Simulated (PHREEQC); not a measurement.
A made-up water analysis in mmol/kgw, 25 °C, pH 2.54, pe 12:

```json
[
 {"constituent": "Na", "mmol/kgw": "11"},
 {"constituent": "K", "mmol/kgw": "0.718"},
 {"constituent": "Ca", "mmol/kgw": "1.45"},
 {"constituent": "Mg", "mmol/kgw": "0.125"},
 {"constituent": "Cl", "mmol/kgw": "0.764"},
 {"constituent": "S(6)", "mmol/kgw": "9.91"},
 {"constituent": "Cu(2)", "mmol/kgw": "0.0792"},
 {"constituent": "Si", "mmol/kgw": "0.341"},
 {"constituent": "Mn(2)", "mmol/kgw": "0.00459"}
]
```

Valence states are taken as typed.

All values are PHREEQC results (ion-association model, phreeqc.dat), not measurements.

### Question
Give the saturation index SI = log(IAP/K) of Gypsum (CaSO4:2H2O), SiO2(a) (SiO2), Quartz (SiO2), Chalcedony (SiO2), before anything precipitates. Which could form?

### Answer
Gypsum -1.04; SiO2(a) -0.75; Quartz +0.52; Chalcedony +0.09. Supersaturated: Quartz, Chalcedony. (pH 2.54.)
